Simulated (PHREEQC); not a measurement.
Part of a PHREEQC output (ion-association model, phreeqc.dat) (species under 1e-09 mol/kgw left out):

```
Initial solution 1.

-----------------------------Solution composition------------------------------

	Elements           Molality       Moles

	Ca                5.700e-02   5.700e-02
	Cl                2.640e-01   2.640e-01
	Cu(2)             5.800e-03   5.800e-03
	F                 4.800e-03   4.800e-03
	Na                1.516e-01   1.516e-01
	S(6)              5.800e-03   5.800e-03
	Si                8.000e-04   8.000e-04

----------------------------Description of solution----------------------------

                                       pH  =   3.234      Charge balance
                                       pe  =   4.000
    Specific Conductance (µS/cm,  25°C)  = 25129
                        Density (g/cm³)  =   1.00932
                               Volume (L)  =   1.00681
                        Activity of water  =   0.992
                 Ionic strength (mol/kgw)  =   3.353e-01
                       Mass of water (kg)  =   1.000e+00
                 Total alkalinity (eq/kg)  =  -3.200e-03
                       Temperature (°C)  =  25.00
                  Electrical balance (eq)  =   5.007e-16
 Percent error, 100*(Cat-|An|)/(Cat+|An|)  =   0.00
                               Iterations  =  12
                                  Total H  = 1.110157e+02
                                  Total O  = 5.553107e+01

----------------------------Distribution of species----------------------------

                                               Log       Log       Log    mole V
   Species          Molality    Activity  Molality  Activity     Gamma  cm³/mol

   H+              7.494e-04   5.832e-04    -3.125    -3.234    -0.109      0.00
   H2O             5.551e+01   9.918e-01     1.744    -0.004     0.000     18.07
Ca            5.700e-02
   Ca+2            5.509e-02   1.552e-02    -1.259    -1.809    -0.550    -17.02
   CaSO4           1.895e-03   2.048e-03    -2.722    -2.689     0.034      7.50
   CaHSO4+         1.073e-05   7.849e-06    -4.969    -5.105    -0.136     (0)
Cl            2.640e-01
   Cl-             2.630e-01   1.782e-01    -0.580    -0.749    -0.169     18.58
   CuCl+           9.145e-04   6.215e-04    -3.039    -3.207    -0.168      1.37
   CuCl2           5.506e-05   5.948e-05    -4.259    -4.226     0.034     31.02
   CuCl3-          5.534e-08   3.761e-08    -7.257    -7.425    -0.168     (0)
Cu(2)         5.800e-03
   Cu+2            4.616e-03   1.296e-03    -2.336    -2.887    -0.552    -25.59
   CuCl+           9.145e-04   6.215e-04    -3.039    -3.207    -0.168      1.37
   CuSO4           1.817e-04   1.963e-04    -3.741    -3.707     0.034     13.09
   CuCl2           5.506e-05   5.948e-05    -4.259    -4.226     0.034     31.02
   CuF+            3.315e-05   2.425e-05    -4.480    -4.615    -0.136     (0)
   CuCl3-          5.534e-08   3.761e-08    -7.257    -7.425    -0.168     (0)
   CuOH+           3.242e-08   2.204e-08    -7.489    -7.657    -0.168     (0)
F             4.800e-03
   F-              1.547e-03   1.029e-03    -2.810    -2.988    -0.177     -0.80
   HF              8.328e-04   8.996e-04    -3.079    -3.046     0.034     12.50
   SiF6-2          3.862e-04   9.579e-05    -3.413    -4.019    -0.605     44.64
   NaF             6.009e-05   6.491e-05    -4.221    -4.188     0.034      7.26
   CuF+            3.315e-05   2.425e-05    -4.480    -4.615    -0.136     (0)
   HF2-            4.853e-06   3.550e-06    -5.314    -5.450    -0.136     22.58
Na            1.516e-01
   Na+             1.510e-01   1.097e-01    -0.821    -0.960    -0.139     -0.78
   NaSO4-          5.703e-04   4.077e-04    -3.244    -3.390    -0.146     18.83
   NaF             6.009e-05   6.491e-05    -4.221    -4.188     0.034      7.26
S(6)          5.800e-03
   SO4-2           3.084e-03   7.418e-04    -2.511    -3.130    -0.619     16.58
   CaSO4           1.895e-03   2.048e-03    -2.722    -2.689     0.034      7.50
   NaSO4-          5.703e-04   4.077e-04    -3.244    -3.390    -0.146     18.83
   CuSO4           1.817e-04   1.963e-04    -3.741    -3.707     0.034     13.09
   HSO4-           5.749e-05   4.206e-05    -4.240    -4.376    -0.136     40.76
   CaHSO4+         1.073e-05   7.849e-06    -4.969    -5.105    -0.136     (0)
Si            8.000e-04
   H4SiO4          4.138e-04   4.470e-04    -3.383    -3.350     0.034     52.08
   SiF6-2          3.862e-04   9.579e-05    -3.413    -4.019    -0.605     44.64

------------------------------Saturation indices-------------------------------

  Phase               SI** log IAP   log K(298 K,   1 atm)

  Chalcedony        0.21     -3.34   -3.55  SiO2
  Fluorite          2.82     -7.78  -10.60  CaF2
  Gypsum           -0.37     -4.95   -4.58  CaSO4:2H2O
  H2(g)           -14.52    -17.62   -3.10  H2
  H2O(g)           -1.51     -0.00    1.50  H2O
  Halite           -3.28     -1.71    1.57  NaCl
  O2(g)           -54.26    -57.15   -2.89  O2
  Quartz            0.64     -3.34   -3.98  SiO2
  SiO2(a)          -0.63     -3.34   -2.71  SiO2

**For a gas, SI = log10(fugacity). Fugacity = pressure * phi / 1 atm.
  For ideal gases, phi = 1.
```

### Question
What share of the S does its main species hold, and what mean charge does dissolved S carry?

### Answer
SO4-2 holds 53 % of the S; over all its species the charge per S is -1.17.

Precipitation was switched off in this run. Examples of supersaturated solids here: Fluorite, Quartz (slow to form). Others may be too. SiF6-2 is the database's only silicon fluoride. Rows of some solids may be left out of the saturation table. The pe isn't typed and stays at its default of 4, so the indices of metals, sulfur and redox gases mean little.
